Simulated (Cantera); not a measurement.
Mixture: C₂H₄ : O₂ : N₂ = 1 : 2.31 : 8.68 (molar parts), at 3.06 atm, adiabatic and at constant pressure. Ignition delay is the time to a rise of 400 K.

Detailed kinetics in Cantera: GRI-Mech 3.0 (53 species, 325 reactions). GRI-Mech 3.0 was tuned for natural gas; its chemistry of ethylene as a main component is partial and can be far from experiment.

Problem. Predict: delay at 1075 K; delay at 1275 K; delay at 1475 K; delay at 1675 K; apparent activation energy between 1575 and 1775 K.

Solution. 
| Property | Value |
|---|---|
| delay at 1075 K | 25.0 ms |
| delay at 1275 K | 0.116 ms |
| delay at 1475 K | 13.0 µs |
| delay at 1675 K | 5.55 µs |
| apparent activation energy between 1575 and 1775 K | 78 kJ/mol |
